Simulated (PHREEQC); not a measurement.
A PHREEQC input (ion-association model, phreeqc.dat):

```
SOLUTION 1
  temp 35
  units mg/kgw
  pH 8.13 charge
  pe 9.3
  Na 8.95
  K 3.26
  Ca 27.1
  Mg 19.2
  Cl 64.2
  S(6) 17.4 as SO4
  Alkalinity 84 as HCO3
  O(0) 0.0312
  Cd 0.0567
  Si 0.0221 as SiO2
  Sr 7.82
END
USE solution 1
EQUILIBRIUM_PHASES 1
  Chalcedony 0 0
  Celestite 0 0
  CO2(g) -2.5 10
END
```

It stops with these messages:

```
ERROR: pH adustment cannot attain charge balance when alkalinity is fixed.
ERROR: Program terminating due to input errors.
```

The fault: pH asked from the charge balance while alkalinity is fixed. The line should read `pH 8.13` where the input has `pH 8.13 charge`. With the mend the run ends at pH 7.48 and ionic strength 0.00513 mol/kgw.
